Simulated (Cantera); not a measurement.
A Cantera script and its output.

```python
import numpy as np
import cantera as ct

gas = ct.Solution("gri30.yaml")
gas.TPX = 573, 49000, {'CH4': 1, 'H2': 0.3, 'O2': 3.16, 'N2': 12, 'H2O': 2.9}
flame = ct.FreeFlame(gas, width=0.066)
flame.set_refine_criteria(ratio=3, slope=0.08, curve=0.16)
flame.transport_model = "mixture-averaged"
flame.solve(loglevel=0, auto=True)
z, T = flame.grid, flame.T
thick = (T[-1] - T[0]) / np.gradient(T, z).max()
show = ['CH4', 'H2', 'O2', 'H2O2', 'O', 'CH2O']
print(f"laminar burning velocity  {flame.velocity[0] * 100:.3f} cm/s")
print(f"burnt temperature         {T[-1]:.1f} K")
print(f"thermal thickness         {thick * 1e3:.4f} mm")
print(f"grid points               {len(z)}")
z0 = z[flame.heat_release_rate.argmax()]
print(f"{'z/mm':>9s}{'T/K':>9s}{'u/(m/s)':>9s}" + "".join(f"{s:>11s}" for s in show))
rows = []
for k in (-3, -2, -1.5, -1, -0.5, -0.25, 0, 0.25, 0.5, 1, 2, 4, 8):
    zz = z0 + k * thick
    rows.append([k * thick, np.interp(zz, z, T), np.interp(zz, z, flame.velocity),
                 *(np.interp(zz, z, flame.X[gas.species_index(s)]) for s in show)])
    print(f"{rows[-1][0] * 1e3:9.3f}{rows[-1][1]:9.1f}{rows[-1][2]:9.3f}" + "".join(f"{x:11.3e}" for x in rows[-1][3:]))
```

Output:

```
laminar burning velocity  56.406 cm/s
burnt temperature         1783.7 K
thermal thickness         1.1554 mm
grid points               140
     z/mm      T/K  u/(m/s)        CH4         H2         O2       H2O2          O       CH2O
   -3.466    573.5    0.564  5.164e-02  1.514e-02  1.632e-01  5.304e-08  4.246e-13  2.747e-07
   -2.311    577.1    0.568  5.146e-02  1.462e-02  1.631e-01  4.550e-07  2.988e-11  3.126e-06
   -1.733    587.7    0.578  5.089e-02  1.406e-02  1.625e-01  1.731e-06  5.022e-10  1.483e-05
   -1.155    640.0    0.630  4.813e-02  1.309e-02  1.589e-01  7.590e-06  2.246e-08  9.663e-05
   -0.578    897.3    0.887  3.457e-02  1.160e-02  1.382e-01  2.063e-05  4.494e-06  5.203e-04
   -0.289   1168.3    1.159  1.962e-02  1.066e-02  1.127e-01  1.446e-05  6.027e-05  6.155e-04
    0.000   1439.1    1.429  4.743e-03  8.707e-03  8.208e-02  1.723e-06  5.716e-04  3.365e-04
    0.289   1560.5    1.546  3.226e-04  5.861e-03  6.522e-02  8.386e-07  1.717e-03  3.879e-05
    0.578   1611.4    1.591  1.220e-05  4.555e-03  5.976e-02  7.147e-07  1.985e-03  1.705e-06
    1.155   1670.7    1.642  2.510e-08  3.499e-03  5.621e-02  4.958e-07  1.600e-03  4.056e-09
    2.311   1725.4    1.691  8.426e-13  2.080e-03  5.410e-02  2.960e-07  9.146e-04  7.850e-13
    4.622   1760.3    1.722  3.167e-18  8.864e-04  5.319e-02  1.585e-07  3.808e-04  1.072e-13
    9.243   1776.5    1.737  1.177e-20  3.040e-04  5.298e-02  7.832e-08  1.306e-04  1.311e-14
```

Detailed kinetics in Cantera: GRI-Mech 3.0 (53 species, 325 reactions). Burning velocities carry a grid error of a few per cent, more on coarse grids.
